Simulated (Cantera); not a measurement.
A perfectly stirred reactor is fed with 5.56 % C2H4, 19.9 % O2, 74.6 % N2, equivalence ratio 0.84, at 5.00 bar; it is adiabatic with a 575 K inlet, and is followed from long to short residence time, starting on the burning branch (τ in s: 0.079, 0.032, 0.013, 0.0051, 0.0021, 0.00084, 0.00034, 0.00014, 5.5e-05, 2.2e-05, 8.8e-06, 3.6e-06).

Detailed kinetics in Cantera: GRI-Mech 3.0 (53 species, 325 reactions). GRI-Mech 3.0 was tuned for natural gas; its chemistry of ethylene as a main component is partial and can be far from experiment.

Task: Predict: blow-out, bracketed by the residence times tried; x(C2H4) at τ = 79.0 ms; x(O2) at τ = 79.0 ms; x(CH2O) at τ = 79.0 ms; x(NO2) at τ = 79.0 ms; x(OH) at τ = 79.0 ms; x(C2H4) at τ = 0.340 ms; x(O2) at τ = 0.340 ms; x(CH2O) at τ = 0.340 ms; x(NO2) at τ = 0.340 ms; x(OH) at τ = 0.340 ms.

Result: 
```json
{
 "blow_out_bracketed_by_the_residence_times_tried": "burning at 8.80 µs, out at 3.60 µs",
 "x(C2H4) at τ = 79.0 ms": "2.89e-7",
 "x(O2) at τ = 79.0 ms": "0.0307",
 "x(CH2O) at τ = 79.0 ms": "3.39e-8",
 "x(NO2) at τ = 79.0 ms": "4.96e-6",
 "x(OH) at τ = 79.0 ms": "0.00464",
 "x(C2H4) at τ = 0.340 ms": "3.36e-5",
 "x(O2) at τ = 0.340 ms": "0.0384",
 "x(CH2O) at τ = 0.340 ms": "4.31e-6",
 "x(NO2) at τ = 0.340 ms": "4.37e-7",
 "x(OH) at τ = 0.340 ms": "0.00746"
}
```
